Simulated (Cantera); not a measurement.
A perfectly stirred reactor is fed with C₂H₆ : O₂ : N₂ = 0.016 : 0.014 : 1 (molar parts), at 4.44 atm; it is held at 1450 K, and followed from long to short residence time.

Computed with Cantera and GRI-Mech 3.0 (53 species, 325 reactions).

x: mole fraction; the columns are a selection and need not sum to one.

```csv
τ (s),x C₂H₆,x O₂,x NO₂,x H₂,x H₂O,x N₂O
1.0,…,0.000212,<1e-12,0.0185,0.0106,8.90e-10
0.49,…,0.000305,1.53e-12,0.0188,0.0106,1.42e-9
0.23,…,0.000435,2.80e-12,0.0193,0.0105,2.20e-9
0.11,…,0.000605,4.86e-12,0.0196,0.0104,3.20e-9
0.051,…,0.000845,8.47e-12,0.0199,0.0102,4.53e-9
0.024,…,0.00117,1.44e-11,0.0200,0.00987,6.12e-9
0.011,…,0.00164,2.45e-11,0.0197,0.00940,8.09e-9
0.0054,…,0.00224,3.90e-11,0.0192,0.00884,1.01e-8
0.0025,…,0.00313,6.27e-11,0.0182,0.00807,1.22e-8
0.0012,…,0.00433,9.33e-11,0.0167,0.00717,1.34e-8
0.00056,…,0.00606,1.24e-10,0.0144,0.00597,1.30e-8
```

Question: What belongs in the gaps?

Answer: 
- 1.0, x C₂H₆: 2.76e-5
- 0.49, x C₂H₆: 4.20e-5
- 0.23, x C₂H₆: 6.42e-5
- 0.11, x C₂H₆: 9.61e-5
- 0.051, x C₂H₆: 0.000146
- 0.024, x C₂H₆: 0.000223
- 0.011, x C₂H₆: 0.000351
- 0.0054, x C₂H₆: 0.000540
- 0.0025, x C₂H₆: 0.000877
- 0.0012, x C₂H₆: 0.00142
- 0.00056, x C₂H₆: 0.00237
